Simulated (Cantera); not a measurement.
Input: 1 mol C₂F₆, 0.022 mol CH₄, equilibrated at 2498.15 K and 9.50 mbar.

These are equilibrium values from Cantera (NASA tables, ideal gas, pure condensed phases), not measurements of a reactor. The feed counts by its element totals alone. Gases not in the tables: C₂F₆ and larger saturated fluorocarbons. Kinetics and transport are ignored.

```csv
species,before,after
F,0.577,0.562
CF₂,0.364,0.346
HF,0.0208,0.0558
CF₄,0.0144,0.0130
CF,0.0187,0.0182
H,4.91e-6,1.35e-5
CF₃,0.00564,0.00523
C₂F₂,3.70e-5,3.51e-5
C,1.71e-5,1.71e-5
C₃,5.08e-5,5.08e-5
"C(graphite), mol",0.318,0.415
```
Gas species are given as mole fractions.

### Question
What was changed between the two runs?
A) CH₄ from 0.022 to 0.015 mol
B) CH₄ from 0.022 to 0.0096 mol
C) C₂F₆ replaced by CF₄
D) CH₄ from 0.022 to 0.06 mol

### Answer
D, CH₄ from 0.022 to 0.06 mol
